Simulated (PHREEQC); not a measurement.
## Brackish or sea water: an equilibrium model

Model water analysis in mg/L, 25 °C, pH 6.63, pe 2.4:

```json
[
 {"constituent": "Na", "mg/L": "3560"},
 {"constituent": "K", "mg/L": "338"},
 {"constituent": "Ca", "mg/L": "140"},
 {"constituent": "Mg", "mg/L": "439"},
 {"constituent": "Cl", "mg/L": "6500"},
 {"constituent": "S(6) as SO4", "mg/L": "920"},
 {"constituent": "Alkalinity as HCO3", "mg/L": "2.35"},
 {"constituent": "N(-3) as NH4", "mg/L": "19.1"},
 {"constituent": "Ba", "mg/L": "2.75"},
 {"constituent": "Br", "mg/L": "16.4"},
 {"constituent": "Mn(2)", "mg/L": "5.33"},
 {"constituent": "Sr", "mg/L": "3.95"},
 {"constituent": "Li", "mg/L": "0.204"}
]
```

Valence states are taken as typed.

Equilibrium calculation in PHREEQC: ion-association model, phreeqc.dat.

Each row changes one thing in this solution. This is a speciation only: nothing precipitates in the calculation.

```tsv
case	ionic strength (mol/kgw)	Mg+2 (mol/kgw)	SO4-2 (mol/kgw)	Ca+2 (mol/kgw)	MgSO4 (mol/kgw)	NaSO4- (mol/kgw)	SI of Celestite (SrSO4)	SI of Gypsum (CaSO4:2H2O)
as made	0.227	0.0163	0.00597	0.00325	0.00201	0.00130	-1.01	-1.20
temperature from 25 to 75 °C at the same typed pH	0.222	0.0148	0.00464	0.00329	0.00346	0.00119	-0.90	-1.26
Br from 16.4 to 49.2 mg/L	0.228	0.0163	0.00597	0.00325	0.00201	0.00130	-1.01	-1.20
pH from 6.63 to 6.13 at the same alkalinity	0.227	0.0163	0.00597	0.00325	0.00201	0.00130	-1.01	-1.20
Alkalinity from 2.35 to 1.18 mg/L	0.227	0.0163	0.00597	0.00325	0.00201	0.00130	-1.01	-1.20
```

Complexes and solids missing from the database can't appear. Some of these states are supersaturated (in Barite, for instance). At this temperature some constants are extrapolated from 25 °C, and those without enthalpy data are left unchanged.
